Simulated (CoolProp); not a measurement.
The fluid at 470.98 K and 2.7 MPa expands adiabatically to 0.542 MPa with isentropic efficiency 0.85. The same conditions are run with several fluids, on thermodynamics alone (safety and materials aside).

Values from CoolProp's reference Helmholtz-energy equation of state of each fluid (methanol: de Reuck 1993; R410A: Lemmon 2003; isobutane: Bücker 2006; R507A: Lemmon 2003; R1123: Akasaka 2020). Blends and air are pseudo-pure fits.

**Question.** Rank methanol, R410A, isobutane, R507A, R1123 by work (kJ/kg), highest first.

**Answer.** methanol (123), isobutane (78.1), R410A (63.9), R1123 (57.7), R507A (47.8)

```
fluid      final temperature (K)                       final phase  final density (kg/m³)
---------  ---------------------  --------------------------------  ---------------------
methanol                   387.3  two-phase, vapour fraction 0.970                   6.32
R410A                      397.8                               gas                   12.2
isobutane                  424.3                               gas                   9.36
R507A                      417.8                               gas                   15.8
R1123                      407.3                               gas                   13.4
```
